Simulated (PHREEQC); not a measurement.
PHREEQC input (ion-association model, phreeqc.dat):

```
SOLUTION 1
  temp 25
  units mol/kgw
  pH 7 charge
  Cl 0.094
END
```

Output:

```
Initial solution 1.

-----------------------------Solution composition------------------------------

	Elements           Molality       Moles

	Cl                9.400e-02   9.400e-02

----------------------------Description of solution----------------------------

                                       pH  =   1.109      Charge balance
                                       pe  =   4.000
    Specific Conductance (µS/cm,  25°C)  = 33515
                        Density (g/cm³)  =   0.99874
                               Volume (L)  =   1.00469
                        Activity of water  =   0.997
                 Ionic strength (mol/kgw)  =   9.400e-02
                       Mass of water (kg)  =   1.000e+00
                 Total alkalinity (eq/kg)  =  -9.400e-02
                       Temperature (°C)  =  25.00
                  Electrical balance (eq)  =   1.455e-14
 Percent error, 100*(Cat-|An|)/(Cat+|An|)  =   0.00
                               Iterations  =   7
                                  Total H  = 1.111064e+02
                                  Total O  = 5.550622e+01

----------------------------Distribution of species----------------------------

                                               Log       Log       Log    mole V
   Species          Molality    Activity  Molality  Activity     Gamma  cm³/mol

   H+              9.400e-02   7.782e-02    -1.027    -1.109    -0.082      0.00
   OH-             1.692e-13   1.296e-13   -12.772   -12.887    -0.116     -3.75
   H2O             5.551e+01   9.968e-01     1.744    -0.001     0.000     18.07
Cl            9.400e-02
   Cl-             9.400e-02   7.248e-02    -1.027    -1.140    -0.113     18.33
H(0)          8.391e-14
   H2              4.196e-14   4.288e-14   -13.377   -13.368     0.009     28.61
O(0)          0.000e+00
   O2              0.000e+00   0.000e+00   -65.657   -65.647     0.009     30.40

------------------------------Saturation indices-------------------------------

  Phase               SI** log IAP   log K(298 K,   1 atm)

  H2(g)           -10.27    -13.37   -3.10  H2
  H2O(g)           -1.50     -0.00    1.50  H2O
  O2(g)           -62.75    -65.65   -2.89  O2

**For a gas, SI = log10(fugacity). Fugacity = pressure * phi / 1 atm.
  For ideal gases, phi = 1.
```

Precipitation was switched off in this run. Species that the database lacks are ignored. Rows of some solids may be left out of the saturation table. The pe isn't typed and stays at its default of 4, so the indices of metals, sulfur and redox gases mean little.
